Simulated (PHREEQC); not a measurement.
Sulfide liquor (model solution)

Dissolve 0.0012 mol Na2S, 0.15 mol NaHCO3 and 6e-06 mol NaAsO2 per kg of water at 20 °C. Closed to the air; pH follows from the charge balance.

Equilibrium calculation in PHREEQC: ion-association model, wateq4f.dat.

```json
{
 "pH": "8.14",
 "ionic_strength": "0.146 mol/kgw",
 "total_alkalinity": "152 meq/kg"
}
```

```
species       molality  activity   log γ
------------  --------  --------  ------
Na+              0.145     0.110  -0.118
HCO3-            0.139     0.106  -0.115
NaHCO3         0.00638   0.00660   0.015
CO2            0.00180   0.00186   0.015
CO3-2          0.00179  0.000619  -0.462
NaCO3-         0.00128  0.000983  -0.115
HS-            0.00113  0.000828  -0.135
H2S            5.93e-5   6.14e-5   0.015
AsS(OH)(HS)-   6.00e-6   4.56e-6  -0.119
OH-            1.27e-6   9.33e-7  -0.135
S-2            2.92e-8   9.75e-9  -0.476
H+             8.93e-9   7.24e-9  -0.091
```

This is a speciation only: nothing precipitates in the calculation. The polysulfide entries of wateq4f.dat were taken out for this run.
